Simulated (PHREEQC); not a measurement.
Part of a PHREEQC output (ion-association model, phreeqc.dat) (species under 1e-09 mol/kgw left out):

```
Initial solution 1.

-----------------------------Solution composition------------------------------

	Elements           Molality       Moles

	F                 4.790e-02   4.790e-02
	Na                6.900e-03   6.900e-03
	P                 7.100e-05   7.100e-05
	Si                2.000e-04   2.000e-04

----------------------------Description of solution----------------------------

                                       pH  =   2.491      Charge balance
                                       pe  =   4.000
    Specific Conductance (µS/cm,  30°C)  = 2144
                        Density (g/cm³)  =   1.00930
                               Volume (L)  =   0.99189
                        Activity of water  =   0.999
                 Ionic strength (mol/kgw)  =   1.061e-02
                       Mass of water (kg)  =   1.000e+00
                 Total alkalinity (eq/kg)  =  -4.107e-02
                       Temperature (°C)  =  30.00
                           Pressure (atm)  = 300.00
                  Electrical balance (eq)  =   1.084e-18
 Percent error, 100*(Cat-|An|)/(Cat+|An|)  =   0.00
                               Iterations  =  11
                                  Total H  = 1.110528e+02
                                  Total O  = 5.550650e+01

----------------------------Distribution of species----------------------------

                                               Log       Log       Log    mole V
   Species          Molality    Activity  Molality  Activity     Gamma  cm³/mol

   H+              3.536e-03   3.225e-03    -2.451    -2.491    -0.040      0.00
   H2O             5.551e+01   9.990e-01     1.744    -0.000     0.000     17.86
F             4.790e-02
   HF              3.560e-02   3.569e-02    -1.449    -1.447     0.001     13.22
   F-              8.844e-03   7.943e-03    -2.053    -2.100    -0.047     -0.48
   HF2-            1.115e-03   1.004e-03    -2.953    -2.998    -0.046     22.39
   SiF6-2          2.000e-04   1.326e-04    -3.699    -3.878    -0.179     42.14
   NaF             2.537e-05   2.544e-05    -4.596    -4.595     0.001      8.22
Na            6.900e-03
   Na+             6.875e-03   6.198e-03    -2.163    -2.208    -0.045     -0.26
   NaF             2.537e-05   2.544e-05    -4.596    -4.595     0.001      8.22
P             7.100e-05
   H2PO4-          5.125e-05   4.629e-05    -4.290    -4.334    -0.044     32.75
   H3PO4           1.975e-05   1.980e-05    -4.704    -4.703     0.001     46.31
   HPO4-2          1.865e-09   1.236e-09    -8.729    -8.908    -0.179      7.84
Si            2.000e-04
   SiF6-2          2.000e-04   1.326e-04    -3.699    -3.878    -0.179     42.14

------------------------------Saturation indices-------------------------------

  Phase               SI** log IAP   log K(303 K, 300 atm)

  Chalcedony       -7.50    -10.96   -3.46  SiO2
  H2(g)           -13.04    -16.30   -3.26  H2
  H2O(g)           -1.28     -0.00    1.28  H2O
  O2(g)           -55.37    -58.46   -3.08  O2
  Quartz           -7.08    -10.96   -3.87  SiO2
  SiO2(a)          -8.20    -10.96   -2.76  SiO2

**For a gas, SI = log10(fugacity). Fugacity = pressure * phi / 1 atm.
  For ideal gases, phi = 1.
```

**Question.** What share of the F does its main species hold, and what mean charge does dissolved F carry?

**Answer.** HF holds 74 % of the F; over all its species the charge per F is -0.22.

Precipitation was switched off in this run. Species that the database lacks are ignored. Under pressure, the constants of complexes without a molar volume in the database are unreliable. SiF6-2 is the database's only silicon fluoride. Rows of some solids may be left out of the saturation table. The pe isn't typed and stays at its default of 4, so the indices of metals, sulfur and redox gases mean little. The printed conductance leaves out ions that have no diffusion coefficient in the database. Solids without a molar volume get a wrong pressure term in the table.
